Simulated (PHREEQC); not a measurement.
Dissolve 0.011 mol HF, 0.0045 mol NH4HF2, 5.9e-05 mol H2SiF6 and 0.0016 mol HCl per kg of water at 25 °C. Closed to the air; pH follows from the charge balance.

Model: ion-association model, wateq4f.dat, run in PHREEQC.

| quantity | before | after |
|---|---|---|
| pH | 2.68 | 2.88 |
| ionic strength (mol/kgw) | 0.00682 | 0.00598 |
| HF (mol/kgw) | 0.0137 | 0.0153 |
| F- (mol/kgw) | 0.00479 | 0.00394 |
| H2F2 (mol/kgw) | 0.000491 | 0.000130 |
| HF2- (mol/kgw) | 0.000253 | 0.000265 |

Q: Name the change that produced these shifts.
A) temperature from 25 to 65 °C
B) diluted 10-fold with water
C) 0.00015 mol/kgw LiI added
D) H2SiF6 left out
E) 0.0094 mol/kgw NaAsO2 added

A: A, temperature from 25 to 65 °C

Precipitation was switched off in this run. Constants without temperature data keep their 25 °C values here. SiF6-2 is the database's only silicon fluoride.
